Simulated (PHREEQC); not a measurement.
PHREEQC input (ion-association model, phreeqc.dat):

```
SOLUTION 1
  temp 60
  units mol/kgw
  pH 7 charge
  S(6) 0.016052
  Zn 0.016
  Mg 5.2e-05
END
```

Output (species under 1e-12 mol/kgw left out):

```
Initial solution 1.

-----------------------------Solution composition------------------------------

	Elements           Molality       Moles

	Mg                5.200e-05   5.200e-05
	S(6)              1.605e-02   1.605e-02
	Zn                1.600e-02   1.600e-02

----------------------------Description of solution----------------------------

                                       pH  =   5.281      Charge balance
                                       pe  =   4.000
    Specific Conductance (µS/cm,  60°C)  = 3711
                        Density (g/cm³)  =   0.98573
                               Volume (L)  =   1.01711
                        Activity of water  =   1.000
                 Ionic strength (mol/kgw)  =   3.871e-02
                       Mass of water (kg)  =   1.000e+00
                 Total alkalinity (eq/kg)  =  -8.219e-14
                       Temperature (°C)  =  60.00
                  Electrical balance (eq)  =   1.151e-11
 Percent error, 100*(Cat-|An|)/(Cat+|An|)  =   0.00
                               Iterations  =   6
                                  Total H  = 1.110125e+02
                                  Total O  = 5.557044e+01

----------------------------Distribution of species----------------------------

                                               Log       Log       Log    mole V
   Species          Molality    Activity  Molality  Activity     Gamma  cm³/mol

   H+              6.120e-06   5.240e-06    -5.213    -5.281    -0.067      0.00
   OH-             2.252e-08   1.842e-08    -7.647    -7.735    -0.087     -3.69
   H2O             5.551e+01   9.996e-01     1.744    -0.000     0.000     18.32
Mg            5.200e-05
   MgSO4           2.759e-05   2.783e-05    -4.559    -4.555     0.004      6.72
   Mg+2            2.441e-05   1.202e-05    -4.612    -4.920    -0.308    -22.57
   MgOH+           1.675e-10   1.409e-10    -9.776    -9.851    -0.075     (0)
S(6)          1.605e-02
   SO4-2           9.312e-03   4.408e-03    -2.031    -2.356    -0.325     16.86
   ZnSO4           5.974e-03   6.027e-03    -2.224    -2.220     0.004     17.98
   Zn(SO4)2-2      3.658e-04   1.697e-04    -3.437    -3.770    -0.334      7.34
   MgSO4           2.759e-05   2.783e-05    -4.559    -4.555     0.004      6.72
   HSO4-           6.407e-06   5.288e-06    -5.193    -5.277    -0.083     41.59
Zn            1.600e-02
   Zn+2            9.648e-03   4.583e-03    -2.016    -2.339    -0.323    -26.85
   ZnSO4           5.974e-03   6.027e-03    -2.224    -2.220     0.004     17.98
   Zn(SO4)2-2      3.658e-04   1.697e-04    -3.437    -3.770    -0.334      7.34
   ZnOH+           1.250e-05   1.032e-05    -4.903    -4.986    -0.083     (0)
   Zn(OH)2         2.081e-09   2.100e-09    -8.682    -8.678     0.004     (0)

------------------------------Saturation indices-------------------------------

  Phase               SI** log IAP   log K(333 K,   1 atm)

  H2(g)           -18.71    -21.85   -3.14  H2
  H2O(g)           -0.71     -0.00    0.71  H2O
  O2(g)           -35.51    -38.58   -3.06  O2
  Zn(OH)2(e)       -3.28      8.22   11.50  Zn(OH)2

**For a gas, SI = log10(fugacity). Fugacity = pressure * phi / 1 atm.
  For ideal gases, phi = 1.
```

Precipitation was switched off in this run. Constants without temperature data keep their 25 °C values here. Rows of some solids may be left out of the saturation table. The pe isn't typed and stays at its default of 4, so the indices of metals, sulfur and redox gases mean little. Solids whose constants lack an enthalpy keep their 25 °C log K in the table.
